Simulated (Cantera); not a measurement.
# Metals in furnace atmospheres: Cu + O2 + CO

Charge: 1 mol Cu, a varied amount of O2, 1.3 mol CO, at 413 Torr.

These are equilibrium values from Cantera (NASA tables, ideal gas, pure condensed phases), not measurements of a reactor. Candidate condensed phases: C, Cu, CuO, Cu2O; 15 gas species. Each liquid is taken as pure. Mutual solubility and eutectic melting of coexisting phases are not modelled. Equilibrium is a limit: real reactors are often held back by kinetics, nucleation or transport.

**Question.** Map the stable condensed phases over T = 952, 977, 1002, 1027, 1052, 1077, 1102, 1127, 1152, 1177, 1202, 1227, 1252 °C and n(O2) in mol = 0.007, 0.012, 0.019, 0.032, 0.054, 0.089, 0.15, 0.25, 0.41, 0.68, 1.1, 1.9.

**Answer.** 
```
T in °C \ n(O2) in mol
         0.007 0.012 0.019 0.032 0.054 0.089  0.15  0.25  0.41  0.68   1.1   1.9
   1252      A     A     A     A     A     A     A     A     A     B     C     C
   1227      A     A     A     A     A     A     A     A     A     B     C     C
   1202      A     A     A     A     A     A     A     A     A     B     C     C
   1177      A     A     A     A     A     A     A     A     A     B     C     C
   1152      A     A     A     A     A     A     A     A     A     B     C     C
   1127      A     A     A     A     A     A     A     A     A     B     C     C
   1102      A     A     A     A     A     A     A     A     A     B     C     C
   1077      A     A     A     A     A     A     A     A     A     B     C     C
   1052      A     A     A     A     A     A     A     A     A     B     C     C
   1027      A     A     A     A     A     A     A     A     A     B     C     D
   1002      A     A     A     A     A     A     A     A     A     B     C     D
    977      A     A     A     A     A     A     A     A     A     B     C     D
    952      A     A     A     A     A     A     A     A     A     B     E     D
```
A: Cu; B: Cu + Cu2O; C: Cu2O; D: CuO; E: CuO + Cu2O.
